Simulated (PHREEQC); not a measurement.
## Spent oxide etchant: an equilibrium model

Dissolve 0.008 mol HF, 0.00023 mol (NH4)2SiF6, 0.00033 mol H3AsO4 and 0.023 mol H2SO4 per kg of water at 25 °C. Closed to the air; pH follows from the charge balance.

The numbers come from PHREEQC with the ion-association model, wateq4f.dat.

Task: Give the saturation index SI = log(IAP/K) of SiO2(a) (SiO2), Chalcedony (SiO2), Quartz (SiO2), before anything precipitates. Which could form?

Result: SiO2(a) -2.76; Chalcedony -1.92; Quartz -1.49. All of them are undersaturated. (pH 1.56.)

SiF6-2 is the database's only silicon fluoride.
